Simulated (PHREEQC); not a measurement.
Model water analysis in mg/L, 25 °C, pH 6.77, pe 1.8: Na 130; K 0.339; Ca 295; Mg 5; Cl 362; S(6) as SO4 502; Alkalinity as HCO3 24.3; Zn 14.2; Ba 2.75; Br 0.535; Li 0.692.

Valence states are taken as typed.

Equilibrium calculation in PHREEQC: ion-association model, wateq4f.dat.

Q: Give the saturation index SI = log(IAP/K) of Goslarite (ZnSO4:7H2O), Barite (BaSO4), before anything precipitates. Which could form?

A: Goslarite -4.78; Barite +2.12. Supersaturated: Barite. (pH 6.77.)

A positive SI says that a solid can form, not how fast.
